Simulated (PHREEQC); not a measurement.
Part of a PHREEQC output (ion-association model, wateq4f.dat) (species under 1e-09 mol/kgw left out):

```
Initial solution 1.

-----------------------------Solution composition------------------------------

	Elements           Molality       Moles

	N(5)              5.400e-01   5.400e-01
	Na                5.000e-03   5.000e-03
	Ni                2.700e-01   2.700e-01
	S(6)              2.500e-03   2.500e-03

----------------------------Description of solution----------------------------

                                       pH  =   5.461      Charge balance
                                       pe  =   4.000
                        Activity of water  =   0.986
                 Ionic strength (mol/kgw)  =   8.104e-01
                       Mass of water (kg)  =   1.000e+00
                 Total alkalinity (eq/kg)  =  -6.727e-16
                       Temperature (°C)  =  25.00
                  Electrical balance (eq)  =   6.422e-15
 Percent error, 100*(Cat-|An|)/(Cat+|An|)  =   0.00
                               Iterations  =   6
                                  Total H  = 1.110124e+02
                                  Total O  = 5.713622e+01

----------------------------Distribution of species----------------------------

                                               Log       Log       Log    mole V
   Species          Molality    Activity  Molality  Activity     Gamma  cm³/mol

   H+              4.621e-06   3.462e-06    -5.335    -5.461    -0.125      0.00
   OH-             4.794e-09   2.851e-09    -8.319    -8.545    -0.226     (0)
   H2O             5.551e+01   9.861e-01     1.744    -0.006     0.000     18.07
N(5)          5.400e-01
   NO3-            5.400e-01   3.084e-01    -0.268    -0.511    -0.243     (0)
Na            5.000e-03
   Na+             4.997e-03   3.541e-03    -2.301    -2.451    -0.150     (0)
   NaSO4-          3.228e-06   2.149e-06    -5.491    -5.668    -0.177     (0)
Ni            2.700e-01
   Ni+2            2.682e-01   9.078e-02    -0.572    -1.042    -0.471     (0)
   NiSO4           1.778e-03   2.143e-03    -2.750    -2.669     0.081     (0)
   NiOH+           4.679e-06   3.569e-06    -5.330    -5.447    -0.118     (0)
   Ni(SO4)2-2      4.117e-08   1.393e-08    -7.385    -7.856    -0.471     (0)
S(6)          2.500e-03
   NiSO4           1.778e-03   2.143e-03    -2.750    -2.669     0.081     (0)
   SO4-2           7.185e-04   1.211e-04    -3.144    -3.917    -0.773     (0)
   NaSO4-          3.228e-06   2.149e-06    -5.491    -5.668    -0.177     (0)
   HSO4-           6.414e-08   4.075e-08    -7.193    -7.390    -0.197     (0)
   Ni(SO4)2-2      4.117e-08   1.393e-08    -7.385    -7.856    -0.471     (0)

------------------------------Saturation indices-------------------------------

  Phase               SI** log IAP   log K(298 K,   1 atm)

  Bunsenite        -2.58      9.87   12.45  NiO
  H2(g)           -18.92    -22.07   -3.15  H2
  H2O(g)           -1.52     -0.01    1.51  H2O
  Mirabilite       -7.77     -8.88   -1.11  Na2SO4:10H2O
  Morenosite       -2.64     -5.00   -2.36  NiSO4:7H2O
  Ni(OH)2          -0.93      9.87   10.80  Ni(OH)2
  Ni4(OH)6SO4      -7.36     24.64   32.00  Ni4(OH)6SO4
  O2(g)           -45.36    -48.25   -2.89  O2
  Retgersite       -2.96     -5.00   -2.04  NiSO4:6H2O
  Thenardite       -8.64     -8.82   -0.18  Na2SO4

**For a gas, SI = log10(fugacity). Fugacity = pressure * phi / 1 atm.
  For ideal gases, phi = 1.
```

What share of the S does its main species hold, and what mean charge does dissolved S carry?

NiSO4 holds 71 % of the S; over all its species the charge per S is -0.58.

This is a speciation only: nothing precipitates in the calculation. The ionic strength is past about 0.7 mol/kgw, beyond the range of this activity model, so the values are rough. Species that the database lacks are ignored. Rows of some solids may be left out of the saturation table. The pe isn't typed and stays at its default of 4, so the indices of metals, sulfur and redox gases mean little.
